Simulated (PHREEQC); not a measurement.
Model water analysis in mg/kgw, 15 °C, pH 6.75, pe 0.5: Na 57.1; K 4.77; Ca 79.1; Mg 8.27; Cl 46; S(6) as SO4 87.8; Alkalinity as HCO3 256; Li 0.0208; Ba 1.26.

Valence states are taken as typed.

The numbers come from PHREEQC with the ion-association model, phreeqc.dat.

This is a speciation only: nothing precipitates in the calculation.

### Question
Order these Mg species by the share of Mg that they hold, largest first: Mg+2, MgHCO3+, MgSO4.

### Answer
Mg+2 (91 %), MgSO4 (5.8 %), MgHCO3+ (2.9 %)

### Question
Order these C species by the share of C that they hold, largest first: HCO3-, MgHCO3+, CO2, CaHCO3+.

### Answer
HCO3- (69 %), CO2 (29 %), CaHCO3+ (0.90 %), MgHCO3+ (0.17 %)

The pH is 6.75 and the ionic strength 0.00987 mol/kgw. Examples of supersaturated solids here: Barite. Others may be too.
